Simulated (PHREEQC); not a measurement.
PHREEQC input (ion-association model, phreeqc.dat):

```
SOLUTION 1
  temp 40
  units mmol/kgw
  pH 7 charge
END
USE solution 1
INCREMENTAL_REACTIONS true
KINETICS 1
  Quartz
    -formula SiO2
    -m0 0.012
    -parms 42 1
  -steps 5000 2920 4680 7300 11600 18500 29200 46800 73000 116000 185000 292000 468000 730000 1.16e+06 1.85e+06
  -cvode true
EQUILIBRIUM_PHASES 1
  CO2(g) -0.5 10
  O2(g) -0.68 10
SELECTED_OUTPUT 1
  -reset false
  -pH true
  -pe true
  -ionic_strength true
  -water true
  -kinetic_reactants Quartz
  -totals C Si C(-4) C(4)
  -molalities H+ H4SiO4 CO3-2 OH- O2 HCO3- CO2 (CO2)2 H3SiO4- H2SiO4-2
  -saturation_indices Quartz
PRINT
  -reset false
END
```

Selected output (columns that matter, 15 of 16 rows; time (s) added in front):

```
time (s)	Si	m_H4SiO4	si_Quartz	dk_Quartz
5000	2.914e-10	2.914e-10	-5.7653	-2.914e-10
7920	4.6158e-10	4.6158e-10	-5.5655	-1.7018e-10
12600	7.3434e-10	7.3433e-10	-5.3639	-2.7275e-10
19900	1.1598e-09	1.1598e-09	-5.1654	-4.2545e-10
31500	1.8358e-09	1.8358e-09	-4.9659	-6.7605e-10
50000	2.914e-09	2.914e-09	-4.7653	-1.0782e-09
79200	4.6158e-09	4.6157e-09	-4.5655	-1.7017e-09
199000	1.1597e-08	1.1597e-08	-4.1654	-4.2542e-09
315000	1.8357e-08	1.8357e-08	-3.966	-6.7598e-09
500000	2.9137e-08	2.9137e-08	-3.7653	-1.078e-08
792000	4.615e-08	4.615e-08	-3.5656	-1.7013e-08
1.26e+06	7.3413e-08	7.3412e-08	-3.364	-2.7262e-08
1.99e+06	1.1593e-07	1.1593e-07	-3.1656	-4.2513e-08
3.15e+06	1.8345e-07	1.8345e-07	-2.9663	-6.7526e-08
5e+06	2.9107e-07	2.9107e-07	-2.7658	-1.0762e-07
```

Species that the database lacks are ignored. Constants without temperature data keep their 25 °C values here.
